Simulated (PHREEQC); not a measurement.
Synthetic water in mg/L, 25 °C, pH 8.4, pe 1.1:

```csv
constituent,mg/L
Na,16.9
K,11.8
Ca,2.13
Mg,2.38
Cl,5.68
S(6) as SO4,18.5
Alkalinity as HCO3,48.1
Br,1.29
Mn(2),0.522
Ba,0.296
Fe(2),0.14
Zn,1.07
```

Valence states are taken as typed.

The numbers come from PHREEQC with the ion-association model, phreeqc.dat.

This is a speciation only: nothing precipitates in the calculation.

### Question
Predict the specific conductance, charge-balance error.

### Answer
specific conductance 147 µS/cm; charge-balance error 1.9 %.

### Question
In which forms is Ca present?

### Answer
Ca+2 96 %, CaSO4 2.2 %, CaCO3 1.1 %, CaHCO3+ 0.7 % of the Ca.

Saturation is exceeded, for instance for Rhodochrosite, Barite; the values hold only as long as no solid forms. The database's zinc carbonate complexes are estimates, stronger than later reviews accept.
